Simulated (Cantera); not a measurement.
Standard-state values (1 bar) from the NASA 1993 polynomials, evaluated with Cantera. Values are per mole of reaction as written; species without (g) are pure solids or liquids, kept so even where they would boil at 1 bar. FeO: taken at fixed stoichiometry.

2 FeO + 3 C2H6(g) ⇌ H2O2(g) + 2 Fe + 2 C3H8(g)

```tsv
T (K)	ΔH° (kJ)	ΔS° (J/K)	ΔG° (kJ)	log10 K	condensed phases
1148	455.7	22.4	430.0	-19.57	FeO(s), Fe(α)
1348	455.7	22.5	425.4	-16.48	FeO(s), Fe(γ)
1548	___	___	___	___	FeO(s), Fe(γ)
1748	___	___	___	___	FeO(l), Fe(δ)
1948	___	___	___	___	FeO(l), Fe(l)
```

Q: What belongs in the gaps?

A: 
- 1548, ΔH° (kJ): 453.6
- 1548, ΔS° (J/K): 21.0
- 1548, ΔG° (kJ): 421.1
- 1548, log10 K: -14.21
- 1748, ΔH° (kJ): 405.1
- 1748, ΔS° (J/K): -8.4
- 1748, ΔG° (kJ): 419.8
- 1748, log10 K: -12.54
- 1948, ΔH° (kJ): 432.1
- 1948, ΔS° (J/K): 6.5
- 1948, ΔG° (kJ): 419.4
- 1948, log10 K: -11.25
